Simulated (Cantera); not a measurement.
Standard-state values (1 bar) from the NASA 1993 polynomials, evaluated with Cantera. Values are per mole of reaction as written; species without (g) are pure solids or liquids, kept so even where they would boil at 1 bar. VO: taken at fixed stoichiometry.

Question: Between 2048 and 2448 K, where is each reaction favourable under standard conditions?
- 2 V2O4 + 2 NH3(g) ⇌ N2O(g) + 4 VO + 3 H2O(g)
- V + 2 NO2(g) ⇌ VO2(g) + 2 NO(g)

Answer: 
- 2 V2O4 + 2 NH3(g) ⇌ N2O(g) + 4 VO + 3 H2O(g): ΔG° is -6 kJ at 2048 K and -105 kJ at 2448 K; it stays negative (K > 1). ΔH° is 488 kJ and ΔS° 242 J/K at 2448 K.
- V + 2 NO2(g) ⇌ VO2(g) + 2 NO(g): ΔG° is -469 kJ at 2048 K and -529 kJ at 2448 K; it stays negative (K > 1). ΔH° is -178 kJ and ΔS° 143 J/K at 2448 K.
